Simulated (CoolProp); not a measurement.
The fluid at 298.15 K and 0.284 MPa flows at 1.6 m/s in a round tube of 100 mm bore and 0.25 µm roughness, fully developed (64/Re and Nu = 3.66 if laminar; Colebrook and Gnielinski if turbulent). The same conditions are run with several fluids, on thermodynamics alone (safety and materials aside).

Computed with CoolProp (reference Helmholtz-energy equation of state of each fluid (R124: de Vries 1995; nitrogen: Span 2000; R407C: Lemmon 2003; CF4 (R14): Platzer 1990; R1234yf: Lemmon 2022)). The equations of Platzer and Polt are older, rougher fits. Blends and air are pseudo-pure fits.

### Question
Rank R124, nitrogen, R407C, CF4 (R14), R1234yf by Reynolds number, highest first.

### Answer
R124 (210000), R1234yf (180000), R407C (135000), CF4 (R14) (94000), nitrogen (28800)

```csv
fluid,Darcy friction factor,pressure drop (Pa/m),heat-transfer coefficient (W/(m² K)),mass flow (kg/h)
R124,0.0155,3.37,45.0,767
nitrogen,0.0237,0.975,17.8,145
R407C,0.0169,2.24,33.1,468
CF4 (R14),0.0182,2.38,28.7,461
R1234yf,0.0160,2.86,44.3,632
```

Transport values come from each fluid's own correlations; those of R124, CF4 (R14), R1234yf are estimates that may be off by 10 % or more.
